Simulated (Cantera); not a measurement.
A Cantera script and its output.

```python
import numpy as np
import cantera as ct

gas = ct.Solution("gri30.yaml")
gas.TPX = 1325, 530000, {'C2H6': 0.003, 'O2': 0.0021, 'N2': 1}
reactor = ct.IdealGasConstPressureReactor(gas, energy="off", clone=False)
net = ct.ReactorNet([reactor])
net.rtol, net.atol = 1e-08, 1e-18
show = ['C2H6', 'O2', 'C2H4', 'NO', 'HCN', 'H', 'CH2CO']
times = np.geomspace(9e-06, 10, 13)

steps = ct.SolutionArray(gas, extra=["t"])
rows = []
print(f"{'t/s':>10s}{'T/K':>9s}{'P/Pa':>11s}" + "".join(f"{s:>11s}" for s in show))
for t in times:
    while net.time < t:
        t_next = net.step()
        steps.append(gas.state, t=t_next)
    rows.append([np.interp(t, steps.t, y) for y in (steps.T, steps.P, *steps(*show).X.T)])
    print(f"{t:10.3e}{rows[-1][0]:9.1f}{rows[-1][1]:11.4g}" + "".join(f"{x:11.3e}" for x in rows[-1][2:]))
rate = np.gradient(steps.T, steps.t)
print("integrator steps:", len(steps.t))
if steps.T.max() > steps.T[0] + 200:
    print(f"time of steepest temperature rise: {steps.t[rate.argmax()]:.4e} s")
gas.TPX = 1325, 530000, {'C2H6': 0.003, 'O2': 0.0021, 'N2': 1}
gas.equilibrate("TP")
print(f"equilibrium (TP): T = {gas.T:.1f} K  " + "  ".join(f"{s} {gas[s].X[0]:.3e}" for s in show))
```

Output:

```
       t/s      T/K       P/Pa       C2H6         O2       C2H4         NO        HCN          H      CH2CO
 9.000e-06   1325.0    5.3e+05  2.984e-03  2.089e-03  6.704e-08  5.632e-18  1.414e-17  1.878e-08  4.495e-14
 2.871e-05   1325.0    5.3e+05  2.980e-03  2.089e-03  1.709e-06  1.727e-15  5.353e-15  1.781e-07  3.070e-11
 9.159e-05   1325.0    5.3e+05  2.929e-03  2.085e-03  4.434e-05  1.430e-12  3.251e-12  1.384e-06  2.096e-08
 2.922e-04   1325.0    5.3e+05  2.495e-03  2.046e-03  4.409e-04  7.507e-11  1.600e-10  2.840e-06  2.362e-06
 9.322e-04   1325.0    5.3e+05  1.133e-03  1.815e-03  1.524e-03  8.070e-10  1.810e-09  4.647e-06  4.381e-05
 2.974e-03   1325.0    5.3e+05  6.346e-05  8.979e-04  1.349e-03  8.552e-09  2.787e-08  4.203e-06  1.014e-04
 9.487e-03   1325.0    5.3e+05  1.294e-05  3.639e-04  6.494e-04  8.960e-09  4.784e-08  1.530e-06  4.456e-05
 3.026e-02   1325.0    5.3e+05  4.932e-06  1.500e-04  3.041e-04  6.438e-09  5.385e-08  6.347e-07  1.776e-05
 9.655e-02   1325.0    5.3e+05  1.749e-06  5.553e-05  1.405e-04  4.574e-09  5.583e-08  2.732e-07  5.750e-06
 3.080e-01   1325.0    5.3e+05  5.219e-07  1.670e-05  8.199e-05  3.362e-09  5.642e-08  1.163e-07  1.256e-06
 9.826e-01   1325.0    5.3e+05  1.777e-07  3.217e-06  6.841e-05  2.420e-09  5.657e-08  5.908e-08  1.885e-07
 3.135e+00   1325.0    5.3e+05  1.232e-07  1.077e-07  6.722e-05  1.318e-09  5.664e-08  4.763e-08  3.958e-08
 1.000e+01   1325.0    5.3e+05  1.189e-07  3.996e-12  6.796e-05  2.207e-10  5.668e-08  4.761e-08  3.420e-08
integrator steps: 1800
equilibrium (TP): T = 1325.0 K  C2H6 2.178e-09  O2 3.548e-26  C2H4 1.339e-06  NO 2.147e-16  HCN 1.638e-03  H 6.330e-08  CH2CO 2.134e-10
```

Computed with Cantera and GRI-Mech 3.0 (53 species, 325 reactions). GRI-Mech 3.0 stops at C3 and has no aromatics, soot or wall deposition, so with more carbon than oxygen in the feed, carbon stays in small species such as C2H2 where larger ones or solid carbon would form.
